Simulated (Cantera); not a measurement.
Input (Python, Cantera) and output of one run.

```python
import numpy as np
import cantera as ct

gas_names = """
    F CL
""".split()
cond_names = """
    SrCL2(a) SrCL2(b) SrCL2(L) SrF2(s) SrF2(L)
""".split()


# ... load() reads the species with a 1 bar reference pressure and builds the phases ...
species = {s.name: s for s in load("nasa_gas.yaml", gas_names) + load("nasa_condensed.yaml", cond_names)}
# Each term lists the table entries of one substance; the one whose range holds T is used.
reactions = {
    '2 F(g) + SrCl2 = SrF2 + 2 Cl(g)':
        [(-2, ['F']), (-1, ['SrCL2(a)', 'SrCL2(b)', 'SrCL2(L)']), (1, ['SrF2(s)', 'SrF2(L)']), (2, ['CL'])],
}


def pick(names, T):
    return next(species[n] for n in names if species[n].thermo.min_temp <= T <= species[n].thermo.max_temp)


results = []
for label, terms in reactions.items():
    print(label)
    print("     T/K   dH/kJ  dS/(J/K)   dG/kJ   log10 K")
    for T in [300, 2700, 2725, 2750, 2775, 2800, 2825]:
        used = [(nu, pick(names, T)) for nu, names in terms]
        dH = sum(nu * s.thermo.h(T) for nu, s in used) / 1e6
        dS = sum(nu * s.thermo.s(T) for nu, s in used) / 1e3
        dG = dH - T * dS / 1e3
        logK = -dG * 1e6 / (ct.gas_constant * T * np.log(10))
        results.append((label, T, dH, dS, dG, logK, [s.name for _, s in used]))
        print(f"{T:8g} {dH:8.1f} {dS:8.1f} {dG:8.1f} {logK:8.2f}")
```

Result:

```
2 F(g) + SrCl2 = SrF2 + 2 Cl(g)
     T/K   dH/kJ  dS/(J/K)   dG/kJ   log10 K
     300   -304.7    -19.6   -298.8    52.03
    2700   -298.3    -28.2   -222.3     4.30
    2725   -298.4    -28.2   -221.6     4.25
    2750   -298.6    -28.2   -220.9     4.20
    2775   -298.7    -28.3   -220.2     4.14
    2800   -298.8    -28.3   -219.5     4.09
    2825   -298.9    -28.4   -218.8     4.04
```

Cantera with NASA thermochemical tables; ideal gases at 1 bar, condensed phases pure. Condensed species are held in their standard states even where they would react or evaporate.
